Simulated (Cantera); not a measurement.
Charge: 1 mol C₂F₆, 1.1 mol HCl, at 2450 K and 0.0660 bar.

Method: chemical equilibrium by Gibbs-energy minimisation in Cantera with the NASA 1993 tables (ideal gas, pure condensed phases). Candidate condensed phases: C, C₆H₆, C₇H₈, C₈H₁₈; 118 gas species. The feed counts by its element totals alone. The tables' values for C₂F₄ are old estimates; treat these amounts as uncertain. Gases not in the tables: C₂F₆ and larger saturated fluorocarbons. Kinetics and transport are ignored.

Base state: CF₂ 0.263, HF 0.239, Cl 0.237, F 0.157, CF₄ 0.0871, CF₃ 0.0109, CF 0.00437, HCl 0.000933 (mole fractions); condensed: C(graphite).

Question: What changes in the equilibrium state with this change: temperature from 2450 K to 1200 K?

Answer: 
```json
[
 {"species": "CF₄", "before": "0.0871", "after": "0.468"},
 {"species": "HF", "before": "0.239", "after": "0.249"},
 {"species": "HCl", "before": "0.000933", "after": "0.148"},
 {"species": "CF₂", "before": "0.263", "after": "4.11e-7"},
 {"species": "Cl", "before": "0.237", "after": "0.00619"},
 {"species": "F", "before": "0.157", "after": "2.21e-8"},
 {"species": "CF₃", "before": "0.0109", "after": "3.67e-7"},
 {"species": "Cl₂", "before": "0.000408", "after": "0.113"},
 {"species": "CClF₃", "before": "0.000201", "after": "0.0152"},
 {"species": "CF", "before": "0.00437", "after": "<1e-9"},
 {"species": "C₂F₂", "before": "2.19e-5", "after": "<1e-9"},
 {"species": "C(graphite), mol", "before": "0.323", "after": "0.661"}
]
```

Question: What changes in the equilibrium state with this change: C₂F₆ replaced by CCl₄?

Answer: 
```
species             before    after
----------------  --------  -------
Cl                   0.237    0.779
HCl               0.000933    0.215
Cl₂               0.000408  0.00440
CF₂                  0.263        0
HF                   0.239        0
F                    0.157        0
CF₄                 0.0871        0
CF₃                 0.0109        0
CF                 0.00437        0
ClF               0.000450        0
CClF₃             0.000201        0
C₂F₂               2.19e-5        0
C(graphite), mol     0.323    0.999
```
